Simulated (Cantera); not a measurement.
What does this Cantera script print?

```python
import numpy as np
import cantera as ct

gas_names = """
    N O3 NO N2 NO2
""".split()
cond_names = """
    ZrO2(a) ZrO2(b) ZrO2(L) ZrN(s) ZrN(L) Zr(a) Zr(b) Zr(L)
""".split()


# ... load() reads the species with a 1 bar reference pressure and builds the phases ...
species = {s.name: s for s in load("nasa_gas.yaml", gas_names) + load("nasa_condensed.yaml", cond_names)}
# Each term lists the table entries of one substance; the one whose range holds T is used.
reactions = {
    '3 N(g) + 3 ZrO2 = 2 O3(g) + 3 ZrN':
        [(-3, ['N']), (-3, ['ZrO2(a)', 'ZrO2(b)', 'ZrO2(L)']), (2, ['O3']), (3, ['ZrN(s)', 'ZrN(L)'])],
    'ZrO2 + NO(g) = O3(g) + ZrN':
        [(-1, ['ZrO2(a)', 'ZrO2(b)', 'ZrO2(L)']), (-1, ['NO']), (1, ['O3']), (1, ['ZrN(s)', 'ZrN(L)'])],
    'N2(g) + 2 ZrO2 = 2 NO2(g) + 2 Zr':
        [(-1, ['N2']), (-2, ['ZrO2(a)', 'ZrO2(b)', 'ZrO2(L)']), (2, ['NO2']), (2, ['Zr(a)', 'Zr(b)', 'Zr(L)'])],
}


def pick(names, T):
    return next(species[n] for n in names if species[n].thermo.min_temp <= T <= species[n].thermo.max_temp)


results = []
for label, terms in reactions.items():
    print(label)
    print("     T/K   dH/kJ  dS/(J/K)   dG/kJ   log10 K")
    for T in [1473, 1523, 1573, 1623, 1673, 1723, 1773, 1823]:
        used = [(nu, pick(names, T)) for nu, names in terms]
        dH = sum(nu * s.thermo.h(T) for nu, s in used) / 1e6
        dS = sum(nu * s.thermo.s(T) for nu, s in used) / 1e3
        dG = dH - T * dS / 1e3
        logK = -dG * 1e6 / (ct.gas_constant * T * np.log(10))
        results.append((label, T, dH, dS, dG, logK, [s.name for _, s in used]))
        print(f"{T:8g} {dH:8.1f} {dS:8.1f} {dG:8.1f} {logK:8.2f}")
```

Result:

```
3 N(g) + 3 ZrO2 = 2 O3(g) + 3 ZrN
     T/K   dH/kJ  dS/(J/K)   dG/kJ   log10 K
    1473   1034.8    -56.9   1118.6   -39.67
    1523   1016.9    -69.0   1122.0   -38.48
    1573   1017.1    -68.9   1125.5   -37.37
    1623   1017.5    -68.6   1128.9   -36.33
    1673   1018.0    -68.3   1132.3   -35.35
    1723   1018.6    -68.0   1135.7   -34.43
    1773   1019.4    -67.5   1139.1   -33.56
    1823   1020.4    -67.0   1142.5   -32.74
ZrO2 + NO(g) = O3(g) + ZrN
     T/K   dH/kJ  dS/(J/K)   dG/kJ   log10 K
    1473    779.9     12.0    762.3   -27.03
    1523    774.2      8.1    761.8   -26.13
    1573    774.5      8.3    761.4   -25.28
    1623    774.9      8.5    761.0   -24.49
    1673    775.3      8.8    760.6   -23.75
    1723    775.8      9.1    760.1   -23.04
    1773    776.3      9.4    759.7   -22.38
    1823    776.9      9.7    759.2   -21.75
N2(g) + 2 ZrO2 = 2 NO2(g) + 2 Zr
     T/K   dH/kJ  dS/(J/K)   dG/kJ   log10 K
    1473   2246.6    238.6   1895.1   -67.20
    1523   2234.1    230.2   1883.6   -64.60
    1573   2233.6    229.8   1872.1   -62.16
    1623   2233.1    229.5   1860.6   -59.88
    1673   2232.7    229.3   1849.1   -57.73
    1723   2232.3    229.1   1837.6   -55.71
    1773   2232.0    228.9   1826.2   -53.80
    1823   2231.8    228.7   1814.8   -52.00
```

Cantera with NASA thermochemical tables; ideal gases at 1 bar, condensed phases pure. ZrN: taken at fixed stoichiometry. Condensed species are held in their standard states even where they would react or evaporate.
